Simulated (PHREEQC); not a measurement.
PHREEQC input (ion-association model, phreeqc.dat):

```
SOLUTION 1
  temp 25
  units mmol/kgw
  pH 7 charge
  S(-2) 4.5
END
```

Output:

```
Initial solution 1.

-----------------------------Solution composition------------------------------

	Elements           Molality       Moles

	S(-2)             4.500e-03   4.500e-03

----------------------------Description of solution----------------------------

                                       pH  =   4.645      Charge balance
                                       pe  =   4.000
    Specific Conductance (µS/cm,  25°C)  = 9
                        Density (g/cm³)  =   0.99703
                               Volume (L)  =   1.00313
                        Activity of water  =   1.000
                 Ionic strength (mol/kgw)  =   2.276e-05
                       Mass of water (kg)  =   1.000e+00
                 Total alkalinity (eq/kg)  =  -1.221e-18
                       Temperature (°C)  =  25.00
                  Electrical balance (eq)  =   1.221e-18
 Percent error, 100*(Cat-|An|)/(Cat+|An|)  =   0.00
                               Iterations  =   8
                                  Total H  = 1.110214e+02
                                  Total O  = 5.550622e+01

----------------------------Distribution of species----------------------------

                                               Log       Log       Log    mole V
   Species          Molality    Activity  Molality  Activity     Gamma  cm³/mol

   H+              2.276e-05   2.263e-05    -4.643    -4.645    -0.002      0.00
   OH-             4.497e-10   4.472e-10    -9.347    -9.349    -0.002     -4.13
   H2O             5.551e+01   9.999e-01     1.744    -0.000     0.000     18.07
H(0)          7.251e-21
   H2              3.625e-21   3.625e-21   -20.441   -20.441     0.000     28.61
O(0)          0.000e+00
   O2              0.000e+00   0.000e+00   -51.499   -51.499     0.000     30.40
S(-2)         4.500e-03
   H2S             4.477e-03   4.477e-03    -2.349    -2.349     0.000     37.16
   HS-             2.275e-05   2.263e-05    -4.643    -4.645    -0.002     20.58
   S-2             1.235e-13   1.208e-13   -12.908   -12.918    -0.010     (0)

------------------------------Saturation indices-------------------------------

  Phase               SI** log IAP   log K(298 K,   1 atm)

  H2(g)           -17.34    -20.44   -3.10  H2
  H2O(g)           -1.50     -0.00    1.50  H2O
  H2S(g)           -1.30     -9.29   -7.99  H2S
  O2(g)           -48.61    -51.50   -2.89  O2
  Sulfur           10.06     14.94    4.88  S

**For a gas, SI = log10(fugacity). Fugacity = pressure * phi / 1 atm.
  For ideal gases, phi = 1.
```

Precipitation was switched off in this run. Rows of some solids may be left out of the saturation table. The pe isn't typed and stays at its default of 4, so the indices of metals, sulfur and redox gases mean little.
